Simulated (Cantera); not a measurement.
What does this Cantera script print?

```python
import numpy as np
import cantera as ct

gas_names = """
    O2 F2
""".split()
cond_names = """
    Ba(L) BaF2(L) BaO(s)
""".split()


def load(file, names, dense=False):
    # The tables refer to 1 bar. Condensed volumes are neglected.
    table = {s.name: s for s in ct.Species.list_from_file(file)}
    out = []
    for n in names:
        d = dict(table[n].input_data)
        d["thermo"] = dict(d["thermo"], **{"reference-pressure": 1e5})
        if dense:
            d["equation-of-state"] = {"model": "constant-volume", "density": "1e6 g/cm^3"}
        out.append(ct.Species.from_dict(d))
    return out


species = {s.name: s for s in load("nasa_gas.yaml", gas_names) + load("nasa_condensed.yaml", cond_names)}
T = 1775
g = {n: (s.thermo.h(T) - T * s.thermo.s(T)) / (ct.gas_constant * T * np.log(10)) for n, s in species.items()}
valid = cond_names  # the entries whose range holds T


def stable(la, lb):
    # potentials (over RT ln 10) of the two non-metals from log10 p(O2) and log10 p(F2) in bar
    mu = {}
    mu["O"] = (g["O2"] + la) / 2
    mu["F"] = (g["F2"] + lb) / 2
    cost = {}
    for n in valid:
        c = species[n].composition
        cost[n] = (g[n] - sum(c.get(e, 0) * m for e, m in mu.items())) / c["Ba"]
    return min(cost, key=cost.get)


results = []
for lb in [0, -1.3, -2.6, -3.9, -5.2, -6.5, -7.8, -9.2, -10.5, -11.8, -13.1, -14.4, -15.7, -17]:
    row = [stable(la, lb) for la in [-23, -21.2, -19.5, -17.7, -15.9, -14.2, -12.4, -10.6, -8.8, -7.1, -5.3, -3.5, -1.8, 0]]
    results.append(row)
    print(f"{lb:6.1f}  " + " ".join(f"{valid.index(n):x}" for n in row))
print("key: " + ", ".join(f"{i:x} {n}" for i, n in enumerate(valid)))
```

Result:

```
   0.0  1 1 1 1 1 1 1 1 1 1 1 1 1 1
  -1.3  1 1 1 1 1 1 1 1 1 1 1 1 1 1
  -2.6  1 1 1 1 1 1 1 1 1 1 1 1 1 1
  -3.9  1 1 1 1 1 1 1 1 1 1 1 1 1 1
  -5.2  1 1 1 1 1 1 1 1 1 1 1 1 1 1
  -6.5  1 1 1 1 1 1 1 1 1 1 1 1 1 1
  -7.8  1 1 1 1 1 1 1 1 1 1 1 1 1 1
  -9.2  1 1 1 1 1 1 1 1 1 1 1 1 1 1
 -10.5  1 1 1 1 1 1 1 1 1 1 1 1 1 1
 -11.8  1 1 1 1 1 1 1 1 1 1 1 1 1 1
 -13.1  1 1 1 1 1 1 1 1 1 1 1 1 1 1
 -14.4  1 1 1 1 1 1 1 1 1 1 1 1 1 1
 -15.7  1 1 1 1 1 1 1 1 1 1 1 1 1 1
 -17.0  1 1 1 1 1 1 1 1 1 1 1 1 1 2
key: 0 Ba(L), 1 BaF2(L), 2 BaO(s)
```

Source: NASA polynomial tables (part measured, part estimated), evaluated in Cantera. Not in the tables: the peroxide, oxide halides.
